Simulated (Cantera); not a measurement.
## TEOS + H2O (silicon oxide and oxynitride deposition)

A closed system holds: 1 mol TEOS, a varied amount of H2O, at 8.00 Pa.

Equilibrium computed with Cantera from the NASA thermochemical tables; the gas is ideal and each condensed phase is pure. Candidate condensed phases: C, C6H6, C7H8, C8H18, H2O, Si, SiC, SiO2; 123 gas species. The feed counts by its element totals alone. The tables hold silica as quartz up to 1696 K and as liquid above; real silica turns to tridymite and cristobalite and melts near 1996 K. Rates play no part.

Stable condensed phases:

```
T in K \ n(H2O) in mol
         0.49 0.66 0.88  1.2  1.6  2.1  2.8  3.7  4.9  6.6  8.7   12
   2075     A    A    A    A    A    A    A    A    B    B    B    B
   2025     C    C    C    C    A    A    A    A    B    B    B    B
   1975     C    C    C    C    C    C    C    D    B    B    B    B
   1925     C    C    C    C    C    C    C    D    B    B    B    B
   1875     C    C    C    C    C    C    C    D    B    B    B    B
   1825     C    C    C    C    C    C    C    D    B    B    B    B
   1775     C    C    C    C    C    C    C    D    D    B    B    B
   1725     C    C    C    C    C    C    C    D    D    B    E    E
   1675     C    C    C    C    C    C    C    D    D    E    E    E
   1625     C    C    C    C    C    C    C    D    D    E    E    E
   1575     C    C    C    C    C    C    C    D    D    E    E    E
   1525     C    C    C    C    C    C    C    D    D    E    E    E
   1475     C    C    C    C    C    C    C    D    D    E    E    E
   1425     C    C    C    C    C    C    C    D    D    E    E    E
```

A: C; B: gas only; C: C + SiC; D: SiC; E: SiO2.
